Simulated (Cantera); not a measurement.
Cantera with NASA thermochemical tables; ideal gases at 1 bar, condensed phases pure. Values are per mole of reaction as written; species without (g) are pure solids or liquids, kept so even where they would boil at 1 bar. The tables hold silica as quartz up to 1696 K and as liquid above; real silica melts near 1996 K as cristobalite.

12 F(g) + 3 SiO2 → 2 O3(g) + 3 SiF4(g), with ΔH° = -2781.6 kJ and ΔS° = -703.8 J/K at 300 K.

Problem. How far is the shortcut ΔG° ≈ ΔH°(300 K) − T·ΔS°(300 K) from the full temperature-dependent value at 1198, 1223, 1248, 1273, 1298 K?

Solution. 
```json
[
 {"T (K)": "1198", "shortcut (kJ)": "-1938.5", "full (kJ)": "-1874.8", "difference (kJ)": "-63.7", "difference in log10 K": "2.78", "condensed phases": "SiO2(β-quartz)"},
 {"T (K)": "1223", "shortcut (kJ)": "-1920.9", "full (kJ)": "-1854.6", "difference (kJ)": "-66.3", "difference in log10 K": "2.83", "condensed phases": "SiO2(β-quartz)"},
 {"T (K)": "1248", "shortcut (kJ)": "-1903.3", "full (kJ)": "-1834.3", "difference (kJ)": "-69.0", "difference in log10 K": "2.89", "condensed phases": "SiO2(β-quartz)"},
 {"T (K)": "1273", "shortcut (kJ)": "-1885.7", "full (kJ)": "-1814.1", "difference (kJ)": "-71.6", "difference in log10 K": "2.94", "condensed phases": "SiO2(β-quartz)"},
 {"T (K)": "1298", "shortcut (kJ)": "-1868.1", "full (kJ)": "-1793.8", "difference (kJ)": "-74.3", "difference in log10 K": "2.99", "condensed phases": "SiO2(β-quartz)"}
]
```
The shortcut ignores heat capacities and the phase changes listed.
